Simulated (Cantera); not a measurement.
## Thermodynamics of nitride etching, feed Si3N4 + O2 + N2

A closed system holds: 1 mol Si3N4, a varied amount of O2, 3.4 mol N2, at 1.40 Pa.

These are equilibrium values from Cantera (NASA tables, ideal gas, pure condensed phases), not measurements of a reactor. Candidate condensed phases: Si, SiO2, Si2N2O, Si3N4; 16 gas species. Mutual solubility and eutectic melting of coexisting phases are not modelled. The tables hold silica as quartz up to 1696 K and as liquid above; real silica turns to tridymite and cristobalite and melts near 1996 K. Equilibrium is a limit: real reactors are often held back by kinetics, nucleation or transport.

**Question.** Map the stable condensed phases over T = 575, 625, 675, 725, 775, 825, 875, 925, 975, 1025, 1075, 1125, 1175, 1225 °C and n(O2) in mol = 0.11, 0.16, 0.23, 0.32, 0.45, 0.64, 0.9, 1.3, 1.8, 2.5, 3.5, 5, 7.

**Answer.** 
```
T in °C \ n(O2) in mol
         0.11 0.16 0.23 0.32 0.45 0.64  0.9  1.3  1.8  2.5  3.5    5    7
   1225     A    A    A    A    A    A    A    B    C    C    C    C    C
   1175     D    D    D    D    D    D    B    B    C    C    C    C    C
   1125     E    E    E    E    E    E    B    B    C    C    C    C    C
   1075     E    E    E    E    E    E    F    F    F    F    C    C    C
   1025     E    E    E    E    E    E    F    F    F    F    C    C    C
    975     E    E    E    E    E    E    F    F    F    F    C    C    C
    925     E    E    E    E    E    E    F    F    F    F    C    C    C
    875     E    E    E    E    E    E    F    F    F    F    C    C    C
    825     E    E    E    E    E    E    F    F    F    F    C    C    C
    775     E    E    E    E    E    E    F    F    F    F    C    C    C
    725     E    E    E    E    E    E    F    F    F    F    C    C    C
    675     E    E    E    E    E    E    F    F    F    F    C    C    C
    625     E    E    E    E    E    E    F    F    F    F    C    C    C
    575     E    E    E    E    E    E    F    F    F    F    C    C    C
```
A: Si; B: Si2N2O; C: SiO2; D: Si + Si2N2O; E: Si2N2O + Si3N4; F: SiO2 + Si2N2O.
